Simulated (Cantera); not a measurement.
Input: 1 mol CHF₃, 0.024 mol Si, at 2250 K and 100000 Pa.

These are equilibrium values from Cantera (NASA tables, ideal gas, pure condensed phases), not measurements of a reactor. Candidate condensed phases: C, C₆H₆, C₇H₈, C₈H₁₈, Si, SiC; 113 gas species. The tables' values for C₂F₄ are old estimates; treat these amounts as uncertain. Gases not in the tables: C₂F₆ and larger saturated fluorocarbons. Equilibrium is a limit: real reactors are often held back by kinetics, nucleation or transport.

Base state: HF 0.650, CF₄ 0.285, CF₂ 0.0372, SiF₄ 0.0156, F 0.00687, CF₃ 0.00507, CF 9.49e-5, CHF₃ 4.99e-5 (mole fractions); condensed: C(graphite).

Task: What changes in the equilibrium state with this change: temperature from 2250 K to 3373 K?

Result: 
```
species            before     after
----------------  -------  --------
HF                  0.650     0.385
F                 0.00687     0.357
CF₂                0.0372     0.149
CF₄                 0.285  0.000316
C₃                6.50e-9    0.0105
CF                9.49e-5    0.0816
SiF₄               0.0156   0.00748
C₂                  <1e-9   0.00115
C₅                  <1e-9  0.000526
C                 3.64e-9   0.00119
C₂H                 <1e-9  0.000105
C(graphite), mol    0.496     0.300
```
The tables' values for SiF₃, SiF₂ are old estimates; treat these amounts as uncertain.
